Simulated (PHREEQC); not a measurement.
# Acid mine or pickling water (model solution)

Synthetic water in mg/L, 25 °C, pH 3.06, pe 10.3: Na 24.1; K 0.00787; Ca 35.5; Mg 41; Cl 24.1; S(6) as SO4 361; Al 0.247.

Valence states are taken as typed.

Computed with PHREEQC (ion-association model, phreeqc.dat).

Question: Give the saturation index SI = log(IAP/K) of Gypsum (CaSO4:2H2O), Gibbsite (Al(OH)3), before anything precipitates. Which could form?

Answer: Gypsum -1.45; Gibbsite -4.96. All of them are undersaturated. (pH 3.06.)
